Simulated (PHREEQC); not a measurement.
Solution (20 °C): 0.0018 mol/kgw NiSO4, 0.0002 mol/kgw PbCl2, 6.2e-05 mol/kgw Na2HPO4 and 0.00053 mol/kgw CuCl2. Closed to the air; pH follows from the charge balance.

All values are PHREEQC results (ion-association model, wateq4f.dat), not measurements.

Precipitation was switched off in this run.

Question: Estimate the pH.

Answer: pH 6.19.

Question: In which forms is P present?

Answer: H2PO4- 89 %, HPO4-2 11 % of the P.

Examples of supersaturated solids here: Clpyromorphite, Hxypyromorphite. Others may be too. Complexes and solids missing from the database can't appear. H3PO4, which wateq4f.dat lacks, is added to it with the constant of phreeqc.dat. The database has no phosphate complexes of Pb, Cu, Ni.
